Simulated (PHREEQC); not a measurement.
PHREEQC input (ion-association model, phreeqc.dat):

```
SOLUTION 1
  temp 25
  units mmol/kgw
  pH 7 charge
  S(6) 0.51
  Ca 0.51
  P 0.13
  Na 0.26
  Cl 0.069
  K 0.069
END
```

Output (species under 1e-12 mol/kgw left out):

```
Initial solution 1.

-----------------------------Solution composition------------------------------

	Elements           Molality       Moles

	Ca                5.100e-04   5.100e-04
	Cl                6.900e-05   6.900e-05
	K                 6.900e-05   6.900e-05
	Na                2.600e-04   2.600e-04
	P                 1.300e-04   1.300e-04
	S(6)              5.100e-04   5.100e-04

----------------------------Description of solution----------------------------

                                       pH  =   8.212      Charge balance
                                       pe  =   4.000
    Specific Conductance (µS/cm,  25°C)  = 155
                        Density (g/cm³)  =   0.99713
                               Volume (L)  =   1.00297
                        Activity of water  =   1.000
                 Ionic strength (mol/kgw)  =   2.292e-03
                       Mass of water (kg)  =   1.000e+00
                 Total alkalinity (eq/kg)  =   1.300e-04
                       Temperature (°C)  =  25.00
                  Electrical balance (eq)  =   6.505e-19
 Percent error, 100*(Cat-|An|)/(Cat+|An|)  =   0.00
                               Iterations  =  10
                                  Total H  = 1.110126e+02
                                  Total O  = 5.550878e+01

----------------------------Distribution of species----------------------------

                                               Log       Log       Log    mole V
   Species          Molality    Activity  Molality  Activity     Gamma  cm³/mol

   OH-             1.738e-06   1.648e-06    -5.760    -5.783    -0.023     -4.09
   H+              6.452e-09   6.142e-09    -8.190    -8.212    -0.021      0.00
   H2O             5.551e+01   1.000e+00     1.744    -0.000     0.000     18.07
Ca            5.100e-04
   Ca+2            4.608e-04   3.744e-04    -3.337    -3.427    -0.090    -18.09
   CaSO4           2.609e-05   2.611e-05    -4.583    -4.583     0.000      7.50
   CaHPO4          1.640e-05   1.641e-05    -4.785    -4.785     0.000     (0)
   CaPO4-          6.657e-06   6.321e-06    -5.177    -5.199    -0.023     (0)
   CaH2PO4+        7.978e-08   7.575e-08    -7.098    -7.121    -0.023     (0)
   CaOH+           1.066e-08   1.012e-08    -7.972    -7.995    -0.023     (0)
   CaHSO4+         1.111e-12   1.054e-12   -11.954   -11.977    -0.023     (0)
Cl            6.900e-05
   Cl-             6.900e-05   6.543e-05    -4.161    -4.184    -0.023     18.09
K             6.900e-05
   K+              6.880e-05   6.523e-05    -4.162    -4.186    -0.023      9.02
   KSO4-           1.893e-07   1.798e-07    -6.723    -6.745    -0.023     34.12
   KHPO4-          1.071e-08   1.017e-08    -7.970    -7.993    -0.023     38.13
Na            2.600e-04
   Na+             2.594e-04   2.462e-04    -3.586    -3.609    -0.023     -1.45
   NaSO4-          5.097e-07   4.839e-07    -6.293    -6.315    -0.023     13.87
   NaHPO4-         4.042e-08   3.838e-08    -7.393    -7.416    -0.023     33.60
P             1.300e-04
   HPO4-2          9.847e-05   7.994e-05    -4.007    -4.097    -0.091      6.77
   CaHPO4          1.640e-05   1.641e-05    -4.785    -4.785     0.000     (0)
   H2PO4-          8.329e-06   7.908e-06    -5.079    -5.102    -0.023     33.22
   CaPO4-          6.657e-06   6.321e-06    -5.177    -5.199    -0.023     (0)
   CaH2PO4+        7.978e-08   7.575e-08    -7.098    -7.121    -0.023     (0)
   NaHPO4-         4.042e-08   3.838e-08    -7.393    -7.416    -0.023     33.60
   KHPO4-          1.071e-08   1.017e-08    -7.970    -7.993    -0.023     38.13
   PO4-3           9.446e-09   5.868e-09    -8.025    -8.232    -0.207    -23.10
   H3PO4           7.147e-12   7.151e-12   -11.146   -11.146     0.000     47.41
S(6)          5.100e-04
   SO4-2           4.832e-04   3.922e-04    -3.316    -3.407    -0.091     14.57
   CaSO4           2.609e-05   2.611e-05    -4.583    -4.583     0.000      7.50
   NaSO4-          5.097e-07   4.839e-07    -6.293    -6.315    -0.023     13.87
   KSO4-           1.893e-07   1.798e-07    -6.723    -6.745    -0.023     34.12
   HSO4-           2.469e-10   2.342e-10    -9.607    -9.630    -0.023     40.29
   CaHSO4+         1.111e-12   1.054e-12   -11.954   -11.977    -0.023     (0)

------------------------------Saturation indices-------------------------------

  Phase               SI** log IAP   log K(298 K,   1 atm)

  Gypsum           -2.25     -6.83   -4.58  CaSO4:2H2O
  H2(g)           -24.47    -27.57   -3.10  H2
  H2O(g)           -1.50     -0.00    1.50  H2O
  Halite           -9.36     -7.79    1.57  NaCl
  Hydroxyapatite    6.84      3.42   -3.42  Ca5(PO4)3OH
  O2(g)           -34.34    -37.23   -2.89  O2
  Sylvite          -9.27     -8.37    0.90  KCl

**For a gas, SI = log10(fugacity). Fugacity = pressure * phi / 1 atm.
  For ideal gases, phi = 1.
```

Precipitation was switched off in this run. The solution is supersaturated, for example in Hydroxyapatite, so a real one may precipitate; this is no full list. Complexes and solids missing from the database can't appear. Rows of some solids may be left out of the saturation table. The pe isn't typed and stays at its default of 4, so the indices of metals, sulfur and redox gases mean little.
